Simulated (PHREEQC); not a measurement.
Part of a PHREEQC output (ion-association model, phreeqc.dat) (species under 1e-09 mol/kgw left out):

```
Initial solution 1.

-----------------------------Solution composition------------------------------

	Elements           Molality       Moles

	Cl                5.600e-03   5.600e-03
	Cu(2)             2.800e-03   2.800e-03
	F                 2.100e-01   2.100e-01
	S(6)              4.000e-03   4.000e-03
	Zn                4.000e-03   4.000e-03

----------------------------Description of solution----------------------------

                                       pH  =   1.826      Charge balance
                                       pe  =   4.000
    Specific Conductance (µS/cm,  20°C)  = 6241
                        Density (g/cm³)  =   1.00096
                               Volume (L)  =   1.00426
                        Activity of water  =   0.996
                 Ionic strength (mol/kgw)  =   3.671e-02
                       Mass of water (kg)  =   1.000e+00
                 Total alkalinity (eq/kg)  =  -2.100e-01
                       Temperature (°C)  =  20.00
                  Electrical balance (eq)  =  -1.359e-14
 Percent error, 100*(Cat-|An|)/(Cat+|An|)  =  -0.00
                               Iterations  =   9
                                  Total H  = 1.112224e+02
                                  Total O  = 5.552222e+01

----------------------------Distribution of species----------------------------

                                               Log       Log       Log    mole V
   Species          Molality    Activity  Molality  Activity     Gamma  cm³/mol

   H+              1.722e-02   1.493e-02    -1.764    -1.826    -0.062      0.00
   H2O             5.551e+01   9.960e-01     1.744    -0.002     0.000     18.05
Cl            5.600e-03
   Cl-             5.565e-03   4.647e-03    -2.255    -2.333    -0.078     18.05
   ZnCl+           2.037e-05   1.705e-05    -4.691    -4.768    -0.077    -19.20
   CuCl+           1.419e-05   1.188e-05    -4.848    -4.925    -0.077      2.18
   ZnCl2           8.059e-08   8.127e-08    -7.094    -7.090     0.004    112.53
   CuCl2           2.782e-08   2.805e-08    -7.556    -7.552     0.004     24.79
Cu(2)         2.800e-03
   Cu+2            2.329e-03   1.218e-03    -2.633    -2.914    -0.282    -26.16
   CuSO4           2.287e-04   2.307e-04    -3.641    -3.637     0.004     12.42
   CuF+            2.281e-04   1.916e-04    -3.642    -3.718    -0.076     (0)
   CuCl+           1.419e-05   1.188e-05    -4.848    -4.925    -0.077      2.18
   CuCl2           2.782e-08   2.805e-08    -7.556    -7.552     0.004     24.79
F             2.100e-01
   HF              1.839e-01   1.855e-01    -0.735    -0.732     0.004     12.26
   F-              1.088e-02   9.057e-03    -1.964    -2.043    -0.079     -1.24
   HF2-            7.360e-03   6.182e-03    -2.133    -2.209    -0.076     21.95
   ZnF+            2.437e-04   2.047e-04    -3.613    -3.689    -0.076     (0)
   CuF+            2.281e-04   1.916e-04    -3.642    -3.718    -0.076     (0)
S(6)          4.000e-03
   SO4-2           1.901e-03   9.607e-04    -2.721    -3.017    -0.296     14.37
   HSO4-           1.492e-03   1.253e-03    -2.826    -2.902    -0.076     40.05
   ZnSO4           3.662e-04   3.693e-04    -3.436    -3.433     0.004     22.58
   CuSO4           2.287e-04   2.307e-04    -3.641    -3.637     0.004     12.42
   Zn(SO4)2-2      6.025e-06   2.999e-06    -5.220    -5.523    -0.303    -16.77
Zn            4.000e-03
   Zn+2            3.364e-03   1.705e-03    -2.473    -2.768    -0.295    -24.59
   ZnSO4           3.662e-04   3.693e-04    -3.436    -3.433     0.004     22.58
   ZnF+            2.437e-04   2.047e-04    -3.613    -3.689    -0.076     (0)
   ZnCl+           2.037e-05   1.705e-05    -4.691    -4.768    -0.077    -19.20
   Zn(SO4)2-2      6.025e-06   2.999e-06    -5.220    -5.523    -0.303    -16.77
   ZnCl2           8.059e-08   8.127e-08    -7.094    -7.090     0.004    112.53

------------------------------Saturation indices-------------------------------

  Phase               SI** log IAP   log K(293 K,   1 atm)

  H2(g)           -11.69    -14.78   -3.09  H2
  H2O(g)           -1.64     -0.00    1.63  H2O
  O2(g)           -61.61    -64.46   -2.85  O2
  Zn(OH)2(e)      -10.62      0.88   11.50  Zn(OH)2

**For a gas, SI = log10(fugacity). Fugacity = pressure * phi / 1 atm.
  For ideal gases, phi = 1.
```

**Question.** What share of the Cu does its main species hold, and what mean charge does dissolved Cu carry?

**Answer.** Cu+2 holds 83 % of the Cu; over all its species the charge per Cu is 1.75.

Precipitation was switched off in this run. Species that the database lacks are ignored. Rows of some solids may be left out of the saturation table. The pe isn't typed and stays at its default of 4, so the indices of metals, sulfur and redox gases mean little. The printed conductance leaves out ions that have no diffusion coefficient in the database.
